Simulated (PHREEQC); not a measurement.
Predominance of Mn at 40 °C: total Mn 1e-05 mol/kgw, in an inert sodium salt; pH is set by adding NaOH or an inert acid, and the ionic strength runs from 0.010 to 0.44 mol/kgw over the map. No CO2 enters from the air. The second axis is log10 of total C(4) in mol/kgw; Mn is present as Mn(2), closed to oxygen. Solids allowed: Rhodochrosite, Pyrochroite. Others were left out.  Each point names the form that holds most of the Mn.

All values are PHREEQC results (ion-association model, wateq4f.dat), not measurements.

```
log total C(4) | pH from 1 to 9 in steps of 0.67
    -1 | A A A A A A A A C B B B B
 -1.42 | A A A A A A A A A B B B B
 -1.83 | A A A A A A A A A B B B B
 -2.25 | A A A A A A A A A A B B B
 -2.67 | A A A A A A A A A A B B B
 -3.08 | A A A A A A A A A A A B B
  -3.5 | A A A A A A A A A A A B B
 -3.92 | A A A A A A A A A A A A B
 -4.33 | A A A A A A A A A A A A A
 -4.75 | A A A A A A A A A A A A A
 -5.17 | A A A A A A A A A A A A A
 -5.58 | A A A A A A A A A A A A A
    -6 | A A A A A A A A A A A A A
```

Key: A = Mn+2, B = Rhodochrosite (solid), C = MnHCO3+.

Phases and species missing from the database can't appear, and slow reactions may keep a real system off this map. At this temperature some constants are extrapolated from 25 °C, and those without enthalpy data are left unchanged.
